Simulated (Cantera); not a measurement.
Source: NASA polynomial tables (part measured, part estimated), evaluated in Cantera. Values are per mole of reaction as written; species without (g) are pure solids or liquids, kept so even where they would boil at 1 bar.

CO(g) + Cu₂O → 2 CuO + C

```csv
T (K),ΔH° (kJ),ΔS° (J/K),ΔG° (kJ),log10 K
300,-30.9,-199.1,28.8,-5.02
750,-25.6,-189.3,116.4,-8.11
800,-24.7,-188.2,125.8,-8.21
850,-23.9,-187.1,135.2,-8.31
900,?,?,?,?
950,?,?,?,?
1000,-21.2,-184.3,163.1,-8.52
1050,?,?,?,?
1100,-19.5,-182.6,181.4,-8.61
1150,-18.6,-181.8,190.5,-8.65
1200,-17.8,-181.1,199.6,-8.69
1250,-17.0,-180.5,208.6,-8.72
```

**Question.** What belongs in the gaps?

**Answer.** 
- 900, ΔH° (kJ): -23.0
- 900, ΔS° (J/K): -186.1
- 900, ΔG° (kJ): 144.5
- 900, log10 K: -8.39
- 950, ΔH° (kJ): -22.1
- 950, ΔS° (J/K): -185.2
- 950, ΔG° (kJ): 153.8
- 950, log10 K: -8.46
- 1050, ΔH° (kJ): -20.4
- 1050, ΔS° (J/K): -183.4
- 1050, ΔG° (kJ): 172.2
- 1050, log10 K: -8.57
